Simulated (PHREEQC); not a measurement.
PHREEQC input (ion-association model, wateq4f.dat):

```
SOLUTION 1
  temp 45
  units mol/kgw
  pH 7 charge
  F 0.0026
  Na 0.0993
  S(6) 0.049
  C(4) 0.00042
  Li 0.00084
  Si 4.2e-05
END
```

Output (species under 1e-12 mol/kgw left out):

```
Initial solution 1.

-----------------------------Solution composition------------------------------

	Elements           Molality       Moles

	C(4)              4.200e-04   4.200e-04
	F                 2.600e-03   2.600e-03
	Li                8.400e-04   8.400e-04
	Na                9.930e-02   9.930e-02
	S(6)              4.900e-02   4.900e-02
	Si                4.200e-05   4.200e-05

----------------------------Description of solution----------------------------

                                       pH  =   4.217      Charge balance
                                       pe  =   4.000
                        Activity of water  =   0.998
                 Ionic strength (mol/kgw)  =   1.349e-01
                       Mass of water (kg)  =   1.000e+00
                 Total alkalinity (eq/kg)  =  -4.600e-04
                       Total CO2 (mol/kg)  =   4.200e-04
                       Temperature (°C)  =  45.00
                  Electrical balance (eq)  =  -3.721e-16
 Percent error, 100*(Cat-|An|)/(Cat+|An|)  =  -0.00
                               Iterations  =   7
                                  Total H  = 1.110131e+02
                                  Total O  = 5.570323e+01

----------------------------Distribution of species----------------------------

                                               Log       Log       Log    mole V
   Species          Molality    Activity  Molality  Activity     Gamma  cm³/mol

   H+              7.510e-05   6.067e-05    -4.124    -4.217    -0.093      0.00
   OH-             8.840e-10   6.460e-10    -9.054    -9.190    -0.136     (0)
   H2O             5.551e+01   9.975e-01     1.744    -0.001     0.000     18.19
C(4)          4.200e-04
   CO2             4.151e-04   4.282e-04    -3.382    -3.368     0.013     (0)
   HCO3-           4.736e-06   3.616e-06    -5.325    -5.442    -0.117     (0)
   NaHCO3          1.377e-07   1.421e-07    -6.861    -6.847     0.013     (0)
   NaCO3-          1.665e-11   1.271e-11   -10.779   -10.896    -0.117     (0)
   CO3-2           1.118e-11   3.797e-12   -10.952   -11.421    -0.469     (0)
F             2.600e-03
   F-              2.313e-03   1.690e-03    -2.636    -2.772    -0.136     (0)
   HF              2.167e-04   2.235e-04    -3.664    -3.651     0.013     (0)
   NaF             6.587e-05   6.795e-05    -4.181    -4.168     0.013     (0)
   HF2-            2.211e-06   1.616e-06    -5.655    -5.792    -0.136     (0)
   H2F2            5.974e-08   6.162e-08    -7.224    -7.210     0.013     (0)
   SiF6-2          1.132e-08   3.723e-09    -7.946    -8.429    -0.483     (0)
Li            8.400e-04
   Li+             7.922e-04   6.117e-04    -3.101    -3.213    -0.112     (0)
   LiSO4-          4.783e-05   3.622e-05    -4.320    -4.441    -0.121     (0)
Na            9.930e-02
   Na+             9.223e-02   6.987e-02    -1.035    -1.156    -0.121     (0)
   NaSO4-          7.007e-03   5.350e-03    -2.154    -2.272    -0.117     (0)
   NaF             6.587e-05   6.795e-05    -4.181    -4.168     0.013     (0)
   NaHCO3          1.377e-07   1.421e-07    -6.861    -6.847     0.013     (0)
   NaCO3-          1.665e-11   1.271e-11   -10.779   -10.896    -0.117     (0)
S(6)          4.900e-02
   SO4-2           4.177e-02   1.356e-02    -1.379    -1.868    -0.488     (0)
   NaSO4-          7.007e-03   5.350e-03    -2.154    -2.272    -0.117     (0)
   HSO4-           1.707e-04   1.279e-04    -3.768    -3.893    -0.126     (0)
   LiSO4-          4.783e-05   3.622e-05    -4.320    -4.441    -0.121     (0)
Si            4.200e-05
   H4SiO4          4.199e-05   4.331e-05    -4.377    -4.363     0.013     (0)
   SiF6-2          1.132e-08   3.723e-09    -7.946    -8.429    -0.483     (0)
   H3SiO4-         2.627e-10   1.944e-10    -9.581    -9.711    -0.131     (0)

------------------------------Saturation indices-------------------------------

  Phase               SI** log IAP   log K(318 K,   1 atm)

  Chalcedony       -1.03     -4.36   -3.33  SiO2
  CO2(g)           -1.70     -3.37   -1.67  CO2
  Cristobalite     -1.03     -4.36   -3.33  SiO2
  H2(g)           -16.43    -19.67   -3.23  H2
  H2O(g)           -1.03     -0.00    1.03  H2O
  Mirabilite       -3.95     -4.19   -0.24  Na2SO4:10H2O
  Nahcolite        -6.22     -6.60   -0.38  NaHCO3
  Natron          -13.16    -13.74   -0.59  Na2CO3:10H2O
  O2(g)           -43.99    -47.00   -3.01  O2
  Quartz           -0.66     -4.36   -3.70  SiO2
  Silicagel        -1.55     -4.36   -2.81  SiO2
  SiO2(a)          -1.80     -4.36   -2.56  SiO2
  Thenardite       -3.97     -4.18   -0.21  Na2SO4
  Thermonatrite   -13.73    -13.73   -0.00  Na2CO3:H2O
  Trona           -18.71    -20.33   -1.62  NaHCO3:Na2CO3:2H2O

**For a gas, SI = log10(fugacity). Fugacity = pressure * phi / 1 atm.
  For ideal gases, phi = 1.
```

Precipitation was switched off in this run. Complexes and solids missing from the database can't appear. At this temperature some constants are extrapolated from 25 °C, and those without enthalpy data are left unchanged. SiF6-2 is the database's only silicon fluoride. Rows of some solids may be left out of the saturation table. The pe isn't typed and stays at its default of 4, so the indices of metals, sulfur and redox gases mean little. Solids whose constants lack an enthalpy keep their 25 °C log K in the table.
